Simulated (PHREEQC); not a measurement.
Part of a PHREEQC output (ion-association model, wateq4f.dat) (species under 1e-09 mol/kgw left out):

```
Initial solution 1.

-----------------------------Solution composition------------------------------

	Elements           Molality       Moles

	Ca                1.775e-03   1.775e-03
	Cl                1.151e-03   1.151e-03
	K                 1.029e-04   1.029e-04
	Mg                2.078e-03   2.078e-03
	N(5)              9.859e-05   9.859e-05
	Na                7.878e-04   7.878e-04
	S(6)              3.895e-03   3.895e-03
	Zn                1.577e-06   1.577e-06

----------------------------Description of solution----------------------------

                                       pH  =   4.170
                                       pe  =   8.300
                        Activity of water  =   1.000
                 Ionic strength (mol/kgw)  =   1.330e-02
                       Mass of water (kg)  =   1.000e+00
                 Total alkalinity (eq/kg)  =  -8.922e-05
                       Temperature (°C)  =  25.00
                  Electrical balance (eq)  =  -3.514e-04
 Percent error, 100*(Cat-|An|)/(Cat+|An|)  =  -2.44
                               Iterations  =   4
                                  Total H  = 1.110125e+02
                                  Total O  = 5.552209e+01

----------------------------Distribution of species----------------------------

                                               Log       Log       Log    mole V
   Species          Molality    Activity  Molality  Activity     Gamma  cm³/mol

   H+              7.479e-05   6.761e-05    -4.126    -4.170    -0.044      0.00
   H2O             5.551e+01   9.998e-01     1.744    -0.000     0.000     18.07
Ca            1.775e-03
   Ca+2            1.425e-03   9.084e-04    -2.846    -3.042    -0.196     (0)
   CaSO4           3.496e-04   3.506e-04    -3.456    -3.455     0.001     (0)
   CaHSO4+         1.561e-07   1.389e-07    -6.807    -6.857    -0.051     (0)
Cl            1.151e-03
   Cl-             1.151e-03   1.022e-03    -2.939    -2.990    -0.052     (0)
   ZnCl+           2.413e-09   2.146e-09    -8.617    -8.668    -0.051     (0)
K             1.029e-04
   K+              1.015e-04   9.010e-05    -3.994    -4.045    -0.052     (0)
   KSO4-           1.370e-06   1.225e-06    -5.863    -5.912    -0.049     (0)
Mg            2.078e-03
   Mg+2            1.610e-03   1.035e-03    -2.793    -2.985    -0.192     (0)
   MgSO4           4.679e-04   4.693e-04    -3.330    -3.329     0.001     (0)
N(5)          9.859e-05
   NO3-            9.859e-05   8.730e-05    -4.006    -4.059    -0.053     (0)
Na            7.878e-04
   Na+             7.802e-04   6.952e-04    -3.108    -3.158    -0.050     (0)
   NaSO4-          7.543e-06   6.741e-06    -5.122    -5.171    -0.049     (0)
S(6)          3.895e-03
   SO4-2           3.054e-03   1.935e-03    -2.515    -2.713    -0.198     (0)
   MgSO4           4.679e-04   4.693e-04    -3.330    -3.329     0.001     (0)
   CaSO4           3.496e-04   3.506e-04    -3.456    -3.455     0.001     (0)
   HSO4-           1.428e-05   1.272e-05    -4.845    -4.896    -0.050     (0)
   NaSO4-          7.543e-06   6.741e-06    -5.122    -5.171    -0.049     (0)
   KSO4-           1.370e-06   1.225e-06    -5.863    -5.912    -0.049     (0)
   ZnSO4           3.526e-07   3.537e-07    -6.453    -6.451     0.001     (0)
   CaHSO4+         1.561e-07   1.389e-07    -6.807    -6.857    -0.051     (0)
   Zn(SO4)2-2      8.871e-09   5.562e-09    -8.052    -8.255    -0.203     (0)
Zn            1.577e-06
   Zn+2            1.213e-06   7.799e-07    -5.916    -6.108    -0.192     (0)
   ZnSO4           3.526e-07   3.537e-07    -6.453    -6.451     0.001     (0)
   Zn(SO4)2-2      8.871e-09   5.562e-09    -8.052    -8.255    -0.203     (0)
   ZnCl+           2.413e-09   2.146e-09    -8.617    -8.668    -0.051     (0)

------------------------------Saturation indices-------------------------------

  Phase               SI** log IAP   log K(298 K,   1 atm)

  Bianchite        -7.06     -8.82   -1.76  ZnSO4:6H2O
  Brucite         -11.49      5.35   16.84  Mg(OH)2
  Epsomite         -3.56     -5.70   -2.14  MgSO4:7H2O
  Goslarite        -6.86     -8.82   -1.96  ZnSO4:7H2O
  Gypsum           -1.17     -5.76   -4.58  CaSO4:2H2O
  H2(g)           -24.94    -28.09   -3.15  H2
  H2O(g)           -1.51     -0.00    1.51  H2O
  Halite           -7.73     -6.15    1.58  NaCl
  Mirabilite       -7.92     -9.03   -1.11  Na2SO4:10H2O
  O2(g)           -33.31    -36.20   -2.89  O2
  Portlandite     -17.50      5.30   22.80  Ca(OH)2
  Thenardite       -8.85     -9.03   -0.18  Na2SO4
  Zincite(c)       -8.91      2.23   11.14  ZnO
  Zincosite       -11.83     -8.82    3.01  ZnSO4
  Zn(NO3)2:6H2O   -17.67    -14.23    3.44  Zn(NO3)2:6H2O
  Zn(OH)2-a       -10.22      2.23   12.45  Zn(OH)2
  Zn(OH)2-b        -9.52      2.23   11.75  Zn(OH)2
  Zn(OH)2-c        -9.97      2.23   12.20  Zn(OH)2
  Zn(OH)2-e        -9.27      2.23   11.50  Zn(OH)2
  Zn(OH)2-g        -9.48      2.23   11.71  Zn(OH)2
  Zn2(OH)2SO4     -14.09     -6.59    7.50  Zn2(OH)2SO4
  Zn2(OH)3Cl      -17.90     -2.70   15.20  Zn2(OH)3Cl
  Zn3O(SO4)2      -34.43    -15.41   19.02  ZnO:2ZnSO4
  Zn4(OH)6SO4     -30.53     -2.13   28.40  Zn4(OH)6SO4
  Zn5(OH)8Cl2     -41.66     -3.16   38.50  Zn5(OH)8Cl2
  ZnCl2           -19.12    -12.09    7.03  ZnCl2
  ZnMetal         -48.46    -22.71   25.76  Zn
  ZnO(a)           -9.08      2.23   11.31  ZnO
  ZnSO4:H2O        -8.25     -8.82   -0.57  ZnSO4:H2O

**For a gas, SI = log10(fugacity). Fugacity = pressure * phi / 1 atm.
  For ideal gases, phi = 1.
```

Question: What share of the K does its main species hold, and what mean charge does dissolved K carry?

Answer: K+ holds 99 % of the K; over all its species the charge per K is 0.97.

Precipitation was switched off in this run. Rows of some solids may be left out of the saturation table.
